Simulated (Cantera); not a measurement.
**Thermodynamics of silicon carbide growth, feed CH₃SiH₃ + H₂**

Feed: 1 mol CH₃SiH₃, a varied amount of H₂, at 0.360 bar.

Equilibrium computed with Cantera from the NASA thermochemical tables; the gas is ideal and each condensed phase is pure. Candidate condensed phases: C, C₆H₆, C₇H₈, C₈H₁₈, Si, SiC; 87 gas species. The feed counts by its element totals alone. Mutual solubility and eutectic melting of coexisting phases are not modelled. Kinetics and transport are ignored.

Stable condensed phases:

```
T in K \ n(H₂) in mol
          2.1  3.7  6.6   12   21   37   67  120  210  380  680 1200
   2550     A    A    A    A    A    A    A    B    B    B    B    B
   2400     A    A    A    A    A    A    A    A    A    B    B    B
   2250     A    A    A    A    A    A    A    A    A    A    A    B
   2100     A    A    A    A    A    A    A    A    A    A    A    A
   1950     A    A    A    A    A    A    A    A    A    A    A    A
   1800     A    A    A    A    A    A    A    A    A    A    A    A
   1650     A    A    A    A    A    A    A    A    A    A    A    A
   1500     A    A    A    A    C    C    C    C    C    C    C    C
   1350     A    A    A    C    C    C    C    C    C    C    C    C
   1200     A    A    A    C    C    C    C    C    C    C    C    C
   1050     A    A    C    C    C    C    C    C    C    C    C    C
    900     A    C    C    C    C    C    C    C    C    C    C    C
```

A: SiC; B: gas only; C: Si + SiC.
